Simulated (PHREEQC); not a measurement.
**Cooling-tower water**

Model water analysis in mg/L, 25 °C, pH 6.29, pe 8.5:

```
constituent         mg/L
------------------  ----
Na                   633
K                    133
Ca                   564
Mg                   202
Cl                   348
S(6) as SO4         2790
Alkalinity as HCO3   471
N(5) as NO3         11.2
Cd                  35.1
Ba                  8.25
Cu(2)               39.9
Br                  3.63
```

Valence states are taken as typed.

The numbers come from PHREEQC with the ion-association model, wateq4f.dat.

Task: Give the saturation index SI = log(IAP/K) of Tenorite (CuO), Mirabilite (Na2SO4:10H2O), Cu2(OH)3NO3 (Cu2(OH)3NO3), Brochantite (Cu4(OH)6SO4), Magnesite (MgCO3), before anything precipitates. Which could form?

Result: Tenorite +0.76; Mirabilite -4.38; Cu2(OH)3NO3 -2.63; Brochantite +3.46; Magnesite -0.99. Supersaturated: Tenorite, Brochantite. (pH 6.29.)

A positive SI says that a solid can form, not how fast.
